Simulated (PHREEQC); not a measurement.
PHREEQC input (ion-association model, wateq4f.dat):

```
SOLUTION 1
  temp 70
  units mol/kgw
  pH 7 charge
  Cl 0.096136
  Al 0.032
  N(5) 0.000228
  Ca 0.000114
  Ni 6.8e-05
END
```

Output (species under 1e-08 mol/kgw left out):

```
Initial solution 1.

-----------------------------Solution composition------------------------------

	Elements           Molality       Moles

	Al                3.200e-02   3.200e-02
	Ca                1.140e-04   1.140e-04
	Cl                9.614e-02   9.614e-02
	N(5)              2.280e-04   2.280e-04
	Ni                6.800e-05   6.800e-05

----------------------------Description of solution----------------------------

                                       pH  =   2.910      Charge balance
                                       pe  =   4.000
                        Activity of water  =   0.998
                 Ionic strength (mol/kgw)  =   1.895e-01
                       Mass of water (kg)  =   1.000e+00
                 Total alkalinity (eq/kg)  =  -3.018e-15
                       Temperature (°C)  =  70.00
                  Electrical balance (eq)  =  -3.149e-15
 Percent error, 100*(Cat-|An|)/(Cat+|An|)  =  -0.00
                               Iterations  =  13
                                  Total H  = 1.110156e+02
                                  Total O  = 5.550847e+01

----------------------------Distribution of species----------------------------

                                               Log       Log       Log    mole V
   Species          Molality    Activity  Molality  Activity     Gamma  cm³/mol

   H+              1.567e-03   1.231e-03    -2.805    -2.910    -0.105      0.00
   H2O             5.551e+01   9.978e-01     1.744    -0.001     0.000     18.43
Al            3.200e-02
   Al+3            3.051e-02   3.475e-03    -1.516    -2.459    -0.943     (0)
   AlOH+2          1.422e-03   4.075e-04    -2.847    -3.390    -0.543     (0)
   Al(OH)2+        7.253e-05   5.307e-05    -4.139    -4.275    -0.136     (0)
   Al(OH)3         6.934e-08   7.243e-08    -7.159    -7.140     0.019     (0)
Ca            1.140e-04
   Ca+2            1.140e-04   3.366e-05    -3.943    -4.473    -0.530     (0)
Cl            9.614e-02
   Cl-             9.613e-02   6.685e-02    -1.017    -1.175    -0.158     (0)
   NiCl+           4.104e-06   2.990e-06    -5.387    -5.524    -0.138     (0)
   NiCl2           6.947e-07   7.257e-07    -6.158    -6.139     0.019     (0)
N(5)          2.280e-04
   NO3-            2.280e-04   1.546e-04    -3.642    -3.811    -0.169     (0)
Ni            6.800e-05
   Ni+2            6.320e-05   1.781e-05    -4.199    -4.749    -0.550     (0)
   NiCl+           4.104e-06   2.990e-06    -5.387    -5.524    -0.138     (0)
   NiCl2           6.947e-07   7.257e-07    -6.158    -6.139     0.019     (0)

------------------------------Saturation indices-------------------------------

  Phase               SI** log IAP   log K(343 K,   1 atm)

  Al(OH)3(a)       -1.99      6.27    8.25  Al(OH)3
  Boehmite          0.39      6.27    5.88  AlOOH
  Bunsenite        -9.08      1.07   10.15  NiO
  Diaspore          1.76      6.27    4.51  AlOOH
  Gibbsite          0.35      6.27    5.92  Al(OH)3
  H2(g)           -13.82    -17.14   -3.32  H2
  H2O(g)           -0.50     -0.00    0.50  H2O
  Ni(OH)2         -12.66      1.07   13.73  Ni(OH)2
  O2(g)           -42.40    -45.49   -3.09  O2
  Portlandite     -18.48      1.34   19.82  Ca(OH)2

**For a gas, SI = log10(fugacity). Fugacity = pressure * phi / 1 atm.
  For ideal gases, phi = 1.
```

Precipitation was switched off in this run. Examples of supersaturated solids here: Boehmite (slow to form), Gibbsite (slow to form). Others may be too. Constants without temperature data keep their 25 °C values here. Rows of some solids may be left out of the saturation table. The pe isn't typed and stays at its default of 4, so the indices of metals, sulfur and redox gases mean little. Solids whose constants lack an enthalpy keep their 25 °C log K in the table.
